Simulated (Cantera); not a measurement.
A closed system holds: 1 mol CCl4, 0.77 mol H2, held at 1648 K and 0.640 bar.

Equilibrium computed with Cantera from the NASA thermochemical tables; the gas is ideal and each condensed phase is pure. Candidate condensed phases: C, C6H6, C7H8, C8H18; 91 gas species. Kinetics and transport are ignored.

Base state: HCl 0.526, Cl2 0.365, Cl 0.109, C2Cl2 1.56e-5 (mole fractions); condensed: C(graphite).

Task: What changes in the equilibrium state with this change: H2 from 0.77 to 0.3 mol?

Result: 
```
species            before    after
----------------  -------  -------
Cl2                 0.365    0.616
HCl                 0.526    0.242
Cl                  0.109    0.142
CCl4              9.42e-6  2.68e-5
C2Cl2             1.56e-5  2.63e-5
C(graphite), mol    1.000    1.000
```

Task: What changes in the equilibrium state with this change: CCl4 replaced by CHF3?

Result: 
```
species            before    after
----------------  -------  -------
HF                      0    0.957
CF4                     0   0.0433
CF2                     0  8.27e-5
HCl                 0.526        0
Cl2                 0.365        0
Cl                  0.109        0
CF3                     0  1.70e-5
C2Cl2             1.56e-5        0
C(graphite), mol    1.000    0.885
```
Gases not in the tables: C2F6 and larger saturated fluorocarbons.
